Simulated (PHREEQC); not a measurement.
0.21 mol of Quartz (SiO2) reacts with 1 kg of water at 40 °C by the database's rate law, with 1.6 m² per mol, salt factor 1. Oxygen is held at 0.21 atm. The system is closed to CO2. Nothing may precipitate in this run.

All values are PHREEQC results (ion-association model, phreeqc.dat), not measurements.

Q: Predict dissolved Si (mol/kgw), SI of Quartz at time (s) = 3.75e7, 1.50e8, 2.25e8, 2.62e8, 4.88e8.

A: 
```
time (s)  dissolved Si (mol/kgw)  SI of Quartz
--------  ----------------------  ------------
3.75e7                   1.45e-6         -2.07
1.50e8                   5.73e-6         -1.47
2.25e8                   8.52e-6         -1.30
2.62e8                   9.89e-6         -1.24
4.88e8                   1.79e-5         -0.98
```

Constants without temperature data keep their 25 °C values here.
